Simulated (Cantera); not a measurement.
A freely propagating, adiabatic, planar premixed flame of 9.51 % C2H4, 19.0 % O2, 71.5 % N2, equivalence ratio 1.5, unburnt at 673 K and 9.87 atm; multicomponent transport, grid criteria slope 0.08 and curve 0.16, no radiation.

Model: GRI-Mech 3.0 (53 species, 325 reactions), integrated in Cantera. GRI-Mech 3.0 was tuned for natural gas; its chemistry of ethylene as a main component is partial and can be far from experiment. Burning velocities carry a grid error of a few per cent, more on coarse grids.

x: mole fraction of selected species; z is measured from the peak of heat release.

| z (mm) | T (K) | u (m/s) | x C2H4 | x O2 | x CH2O | x C2H6 | x H | x C2H |
|---|---|---|---|---|---|---|---|---|
| -0.0887 | 673 | 1.92 | 0.0950 | 0.190 | 1.95e-7 | <1e-8 | <1e-8 | <1e-8 |
| -0.0591 | 674 | 1.93 | 0.0948 | 0.189 | 2.08e-6 | [?] | <1e-8 | <1e-8 |
| -0.0444 | 677 | 1.94 | 0.0945 | 0.189 | 1.06e-5 | [?] | <1e-8 | <1e-8 |
| -0.0296 | 697 | 2.01 | 0.0934 | 0.186 | 9.59e-5 | [?] | <1e-8 | <1e-8 |
| -0.0148 | 913 | 2.68 | 0.0832 | 0.164 | 0.00136 | [?] | 7.25e-6 | <1e-8 |
| -0.00739 | 1280 | 3.84 | 0.0598 | 0.126 | 0.00292 | [?] | 0.000253 | 4.90e-8 |
| 0 | 1703 | 5.25 | 0.0272 | 0.0786 | 0.00198 | [?] | 0.00134 | 2.59e-6 |
| 0.00739 | 2005 | 6.28 | 0.00721 | 0.0436 | 0.000641 | [?] | 0.00294 | 1.49e-5 |
| 0.0148 | 2189 | 6.91 | 0.00118 | 0.0228 | 0.000252 | [?] | 0.00447 | 2.38e-5 |
| 0.0296 | 2342 | 7.40 | 2.39e-5 | 0.00600 | 6.39e-5 | [?] | 0.00600 | 1.13e-5 |
| 0.0591 | 2404 | 7.57 | 1.88e-7 | 0.000665 | 5.43e-6 | <1e-8 | 0.00580 | 1.06e-6 |
| 0.118 | 2429 | 7.63 | <1e-8 | 0.000131 | 2.31e-7 | <1e-8 | 0.00440 | 3.99e-8 |
| 0.237 | 2446 | 7.68 | <1e-8 | 5.57e-5 | 3.12e-8 | <1e-8 | 0.00299 | <1e-8 |

Q: Fill in the missing entries.

A: 
- -0.0591, x C2H6: 7.40e-8
- -0.0444, x C2H6: 4.22e-7
- -0.0296, x C2H6: 4.72e-6
- -0.0148, x C2H6: 0.000113
- -0.00739, x C2H6: 0.000340
- 0, x C2H6: 0.000231
- 0.00739, x C2H6: 5.54e-5
- 0.0148, x C2H6: 9.04e-6
- 0.0296, x C2H6: 3.59e-7
